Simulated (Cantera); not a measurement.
Feed: 1 mol PbO, 0.62 mol CO, 0.94 mol N2, 1 mol C, at 1.00 Torr.

Method: chemical equilibrium by Gibbs-energy minimisation in Cantera with the NASA 1993 tables (ideal gas, pure condensed phases). Candidate condensed phases: C, Pb, PbO, PbO2, Pb3O4; 27 gas species. Equilibrium is a limit: real reactors are often held back by kinetics, nucleation or transport.

Task: At 1073 K, list the 4 most abundant gas species with their mole fractions, and the condensed phases.

Result: CO 0.598, N2 0.347, Pb 0.0548, CO2 6.71e-5. Condensed: C(graphite) + Pb(l).
